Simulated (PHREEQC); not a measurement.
HCl is added in steps, without added water, to 1 kg of water holding 0.084 mol/kgw HF, 0.12 mol/kgw CsF, 2.1e-05 mol/kgw H4SiO4 and 0.00056 mol/kgw H3PO4, at 25 °C. Oxygen alone is held at its pressure in air (log pO2 = -0.68). No CO2 enters from the air. Only these solids could form: Chalcedony.

Base run: PHREEQC, ion-association model, wateq4f.dat. Each further column changes one thing. The table gives H3PO4 (mol/kgw).

| HCl added (mol) | base | HF from 0.084 to 0.42 mol/kgw | 0.0043 mol/kgw KNO3 added | diluted 10-fold with water | no solid may form |
|---|---|---|---|---|---|
| 0 | 2.74e-5 | ___ | 2.74e-5 | 3.16e-6 | 2.74e-5 |
| 0.0075 | 3.20e-5 | 0.000126 | 3.20e-5 | 9.89e-6 | 3.20e-5 |
| 0.0225 | 4.33e-5 | 0.000144 | 4.34e-5 | 3.20e-5 | 4.33e-5 |
| 0.03 | 5.02e-5 | 0.000155 | 5.02e-5 | 3.77e-5 | 5.02e-5 |
| 0.0375 | 5.81e-5 | ___ | 5.81e-5 | 4.12e-5 | 5.81e-5 |
| 0.0525 | 7.79e-5 | 0.000193 | 7.79e-5 | 4.52e-5 | 7.79e-5 |
| 0.06 | 9.03e-5 | 0.000208 | 9.04e-5 | 4.65e-5 | 9.03e-5 |
| 0.0675 | 0.000105 | 0.000224 | 0.000105 | ___ | 0.000105 |
| 0.0825 | 0.000143 | 0.000262 | 0.000143 | 4.88e-5 | 0.000143 |
| 0.09 | 0.000169 | 0.000283 | 0.000169 | 4.94e-5 | 0.000169 |
| 0.0975 | 0.000198 | 0.000305 | 0.000198 | 4.98e-5 | 0.000198 |
| 0.1125 | 0.000272 | 0.000351 | 0.000272 | 5.05e-5 | 0.000272 |
| 0.12 | 0.000311 | ___ | 0.000311 | 5.08e-5 | 0.000311 |

Fill in the missing entries.


- 0, HF from 0.084 to 0.42 mol/kgw: 0.000117
- 0.0375, HF from 0.084 to 0.42 mol/kgw: 0.000166
- 0.0675, diluted 10-fold with water: 4.74e-5
- 0.12, HF from 0.084 to 0.42 mol/kgw: 0.000373

wateq4f.dat counts part of the HF as a dimer, H2F2, which phreeqc.dat doesn't know; its constant is uncertain. H3PO4, which wateq4f.dat lacks, is added to it with the constant of phreeqc.dat. SiF6-2 is the database's only silicon fluoride.
